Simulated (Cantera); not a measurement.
A freely propagating, adiabatic, planar premixed flame of C₂H₆ : O₂ : N₂ = 1 : 3.65 : 13.7 (molar parts), equivalence ratio 0.96, unburnt at 648 K and 6.10 bar; mixture-averaged transport, grid criteria slope 0.08 and curve 0.16, no radiation.

Detailed kinetics in Cantera: GRI-Mech 3.0 (53 species, 325 reactions). Burning velocities carry a grid error of a few per cent, more on coarse grids.

Problem. What does this change do: N2 13.7 to 17 parts?

Solution. 
| quantity | before | after |
|---|---|---|
| laminar burning velocity | 105 cm/s | 71.4 cm/s |
| thermal thickness | 0.0639 mm | 0.0853 mm |
| peak x(OH) | 0.00901 | 0.00571 |
| peak x(CO) | 0.0553 | 0.0432 |
| peak x(C₂H₂) | 0.00109 | 0.000787 |

Problem. What does this change do: inlet temperature 648 to 698 K?

Solution. 
| quantity | before | after |
|---|---|---|
| laminar burning velocity | 105 cm/s | 124 cm/s |
| thermal thickness | 0.0639 mm | 0.0607 mm |
| peak x(OH) | 0.00901 | 0.00956 |
| peak x(CO) | 0.0553 | 0.0569 |
| peak x(C₂H₂) | 0.00109 | 0.00115 |
